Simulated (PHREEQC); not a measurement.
A made-up water analysis in mg/kgw, 25 °C, pH 3.48: Na 2260; K 41; Ca 70.5; Mg 217; Cl 740; S(6) as SO4 4740; Ba 2.75.

Cl is adjusted to close the charge balance.
Valence states are taken as typed.

All values are PHREEQC results (Pitzer model, pitzer.dat), not measurements.

Each row changes one thing in this solution. This is a speciation only: nothing precipitates in the calculation.

```csv
case,ionic strength (mol/kgw),HSO4- (mol/kgw),MgOH+ (mol/kgw),SI of Gypsum (CaSO4:2H2O),SI of Barite (BaSO4)
as made,0.181,0.000523,1.32e-11,-0.81,+2.57
S(6) from 4740 to 2370 mg/kgw,0.156,0.000258,1.46e-11,-0.98,+2.36
temperature from 25 to 35 °C at the same typed pH,0.181,0.000684,2.98e-11,-0.83,+2.46
```

Complexes and solids missing from the database can't appear. Some of these states are supersaturated (in Barite, for instance).
